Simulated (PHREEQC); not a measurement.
4.1 g of hydrous ferric oxide (600 m²/g; 0.2 weak and 0.005 strong sites per Fe, Dzombak-Morel constants, diffuse double layer) in 1 kg of water with 0.05 mol/kgw of an inert sodium salt and 0.022 mmol/kgw CuSO4 and 1.1 mmol/kgw BaCl2, at 25 °C; the pH is set by adding NaOH or the inert anion's acid. O2 is buffered at 0.21 atm. The system is closed to CO2. Nothing may precipitate in this run.

Base run: PHREEQC, ion-association model, wateq4f.dat. Each further column changes one thing. The table gives Ba sorbed (%).

| pH | base | no electrostatic term (-no_edl) | background salt from 0.05 to 0.005 mol/kgw | oxide from 4.1 to 20 g/kgw | 0.0087 mol/kgw CdCl2 added |
|---|---|---|---|---|---|
| 4 | 0.0 | 1.4 | 0.0 | 0.0 | 0.0 |
| 4.67 | 0.0 | 4.8 | 0.0 | 0.1 | 0.0 |
| 6 | 0.8 | 17.1 | 0.5 | 4.2 | 0.0 |
| 6.67 | 5.5 | 19.7 | 4.9 | 24.2 | 0.0 |
| 7.33 | 15.4 | 20.7 | 15.8 | 62.1 | 0.0 |
| 8.67 | 34.7 | 26.2 | 40.9 | 97.9 | 0.0 |
| 9.33 | 77.2 | 30.7 | 85.6 | 99.8 | 0.0 |
| 10 | 97.4 | 31.6 | 98.9 | 100.0 | 0.0 |
| 11.33 | 100.0 | 22.6 | 100.0 | 100.0 | 0.9 |
| 12 | 100.0 | 18.1 | 100.0 | 100.0 | 10.7 |

In at least one series the solution becomes supersaturated in solids that the run did not let form, among them Barite. The database's constant for dissolved Cu(OH)2 is higher than later reviews accept.
